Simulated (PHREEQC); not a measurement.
Consider water at 25 °C with 0.0021 mol CaSO4, 0.0074 mol NaF and 5.7e-06 mol H4SiO4 per kg of water. Closed to the air; pH follows from the charge balance.

Equilibrium calculation in PHREEQC: ion-association model, phreeqc.dat.

Problem. Give the saturation index SI = log(IAP/K) of Quartz (SiO2), SiO2(a) (SiO2), Chalcedony (SiO2), Gypsum (CaSO4:2H2O), Fluorite (CaF2), before anything precipitates. Which could form?

Solution. Quartz -1.26; SiO2(a) -2.53; Chalcedony -1.69; Gypsum -1.30; Fluorite +3.29. Supersaturated: Fluorite. (pH 7.47.)

SiF6-2 is the database's only silicon fluoride.
